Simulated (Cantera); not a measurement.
Cantera with NASA thermochemical tables; ideal gases at 1 bar, condensed phases pure. Values are per mole of reaction as written; species without (g) are pure solids or liquids, kept so even where they would boil at 1 bar.

Q: Between 350 and 850 K, where is each reaction favourable under standard conditions?
- 2 Mg(OH)₂ = H₂O₂(g) + 2 MgO + H₂(g)
- Mg(OH)₂ = 2 O(g) + 2 H(g) + Mg

A: 
- 2 Mg(OH)₂ = H₂O₂(g) + 2 MgO + H₂(g): ΔG° is 408 kJ at 350 K and 270 kJ at 850 K; it stays positive (K < 1). ΔH° is 495 kJ and ΔS° 265 J/K at 850 K.
- Mg(OH)₂ = 2 O(g) + 2 H(g) + Mg: ΔG° is 1677 kJ at 350 K and 1410 kJ at 850 K; it stays positive (K < 1). ΔH° is 1865 kJ and ΔS° 535 J/K at 850 K.
